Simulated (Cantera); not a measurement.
Feed: 1 mol C2H2, 1.1 mol O2, 21 mol N2, at 452 °C and 10000 Pa.

These are equilibrium values from Cantera (NASA tables, ideal gas, pure condensed phases), not measurements of a reactor. Candidate condensed phases: C, C6H6, C7H8, C8H18, H2O; 136 gas species. Equilibrium is a limit: real reactors are often held back by kinetics, nucleation or transport.

Base state: N2 0.907, CO2 0.0349, H2 0.0324, CO 0.0155, H2O 0.00968, CH4 0.000539 (mole fractions); condensed: C(graphite).

Q: What changes in the equilibrium state with this change: temperature from 452 °C to 2700 °C?

A: 
| species | before | after |
|---|---|---|
| N2 | 0.907 | 0.848 |
| CO | 0.0155 | 0.0799 |
| H | <1e-9 | 0.0518 |
| CO2 | 0.0349 | 0.000888 |
| H2 | 0.0324 | 0.0127 |
| O | <1e-9 | 0.00344 |
| OH | <1e-9 | 0.00138 |
| NO | <1e-9 | 0.00110 |
| CH4 | 0.000539 | <1e-9 |
| C(graphite), mol | 0.820 | 0 |
